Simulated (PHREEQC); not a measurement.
Predominance of Ca at 25 °C: total Ca 2e-05 mol/kgw, in an inert sodium salt; pH is set by adding NaOH or an inert acid, and the ionic strength runs from 0.010 to 0.63 mol/kgw over the map. No CO2 enters from the air. The second axis is log10 of total P in mol/kgw; Ca is present as Ca, under 0.21 atm of O2. Solids allowed: Portlandite, Hydroxyapatite. Others were left out.  Each point names the form that holds most of the Ca.

The numbers come from PHREEQC with the ion-association model, wateq4f.dat.

```
log total P | pH from 4 to 13 in steps of 0.56
  -1.2 | 22222333111114411
 -1.53 | 22222233111111111
 -1.87 | 22222231111111111
  -2.2 | 22222221111111111
 -2.53 | 22222222111111111
 -2.87 | 22222222111111111
  -3.2 | 22222222111111111
 -3.53 | 22222222111111111
 -3.87 | 22222222211111111
  -4.2 | 22222222211111111
 -4.53 | 22222222221111111
 -4.87 | 22222222221111111
  -5.2 | 22222222222211111
```

Key: 1 = Hydroxyapatite (solid), 2 = Ca+2, 3 = CaHPO4 (aq), 4 = CaPO4-.

Phases and species missing from the database can't appear, and slow reactions may keep a real system off this map. H3PO4, which wateq4f.dat lacks, is added to it with the constant of phreeqc.dat.
